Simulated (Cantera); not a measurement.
What does this Cantera script print?

```python
import numpy as np
import cantera as ct

gas_names = """
    F FO FO2 F2 F2O FS2F,fluorodisu N NF NF2 NF3 NO NO2 NO3 N2 N2O O O2 O3 S SF SF2 SF3 SF4 SF5 SF6 SN
    SO SOF2 SO2 SO2F2 SO3 S2 S2F2,thiothiony S2O S8
""".split()
cond_names = """
    S(cr1) S(cr2) S(L)
""".split()


# ... load() reads the species with a 1 bar reference pressure and builds the phases ...
atoms = {
    'NF3': {'N': 1, 'F': 3},
    'O2': {'O': 2},
    'N2': {'N': 2},
    'SO2': {'S': 1, 'O': 2},
}
top_T = {}  # K; cautious upper limits of use, not melting points


# ... equilibrate(T, P, feed) seeds the gas with the atoms and calls Mixture.equilibrate('TP', solver="vcs", rtol=1e-11, max_steps=5000) ...
results = []
T = 3400  # K
P = 101325  # Pa
for m in [1.6, 2.4, 3.4, 5, 7.2, 10, 15, 22]:
    feed = {'NF3': 1, 'O2': 1.1, 'N2': m, 'SO2': 0.061}  # mol
    mix = equilibrate(T, P, feed)
    results.append((T, P, feed, dict(zip(mix.species_names, mix.species_moles))))

top = {s: max(r[3][s] / sum(r[3][g] for g in gas_names) for r in results) for s in gas_names}
cols = sorted((s for s in top if top[s] > 0.0001), key=lambda s: -top[s])[:7]
seen = [c for c in cond_names if any(r[3].get(c, 0) > 1e-12 for r in results)]
print("log10 of partial pressures in bar; condensed amounts in mol")
print(f"{'n(N2)':>10s}" + "".join(f"{s[:9]:>10s}" for s in cols + seen))
for T, P, feed, n in results:
    ng = sum(n[g] for g in gas_names)
    print(f"{feed['N2']:10.4g}" + "".join(f"{np.log10(max(n[s] / ng * P / 1e5, 1e-99)):10.3f}" for s in cols)
          + "".join(f"{n.get(c, 0):10.4g}" for c in seen))
```

Output:

```
log10 of partial pressures in bar; condensed amounts in mol
     n(N2)        N2         F         O        O2        NO       SO2        SO
       1.6    -0.517    -0.341    -0.930    -1.019    -1.513    -2.331    -2.408
       2.4    -0.424    -0.391    -0.965    -1.089    -1.501    -2.402    -2.443
       3.4    -0.347    -0.447    -1.003    -1.167    -1.502    -2.481    -2.483
         5    -0.271    -0.523    -1.057    -1.274    -1.517    -2.591    -2.540
       7.2    -0.209    -0.609    -1.119    -1.398    -1.548    -2.722    -2.608
        10    -0.162    -0.698    -1.185    -1.529    -1.591    -2.862    -2.683
        15    -0.116    -0.823    -1.278    -1.716    -1.661    -3.066    -2.794
        22    -0.082    -0.953    -1.378    -1.917    -1.744    -3.292    -2.919
```

Equilibrium computed with Cantera from the NASA thermochemical tables; the gas is ideal and each condensed phase is pure.
